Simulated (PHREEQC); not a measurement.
Predominance of As at 25 °C: total As 5e-06 mol/kgw, in an inert sodium salt; pH is set by adding NaOH or an inert acid, and the ionic strength runs from 0.010 to 0.15 mol/kgw over the map. No CO2 enters from the air. The second axis is pe, inside the stability field of water, with full redox equilibrium. Solids allowed: Arsenolite, As_native. Others were left out.  Each point names the form that holds most of the As.

Computed with PHREEQC (ion-association model, wateq4f.dat).

Question: At pe = 15.5, how does the predominant form change with pH (grid from 1 to 4, step 1)?

Answer: H3AsO4 (aq) at pH 1 to 2; H2AsO4- at pH 3 to 4.

Question: At pe = -10, how does the predominant form change with pH (grid from 11 to 13, step 1)?

Answer: As_native (solid) at pH 11; H2AsO3- at pH 12; AsO4-3 at pH 13.

Phases and species missing from the database can't appear, and slow reactions may keep a real system off this map.
